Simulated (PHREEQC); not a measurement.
Dissolve 12 mmol/kgw NH4HF2, 98 mmol/kgw (NH4)2SiF6 and 34 mmol/kgw H3PO4 at 20 °C. Closed to the air; pH follows from the charge balance.

Computed with PHREEQC (ion-association model, wateq4f.dat).

Problem. Give the saturation index SI = log(IAP/K) of Quartz (SiO2), SiO2(a) (SiO2), before anything precipitates. Which could form?

Solution. Quartz -3.10; SiO2(a) -4.40. All of them are undersaturated. (pH 2.09.)

H3PO4, which wateq4f.dat lacks, is added to it with the constant of phreeqc.dat. SiF6-2 is the database's only silicon fluoride.
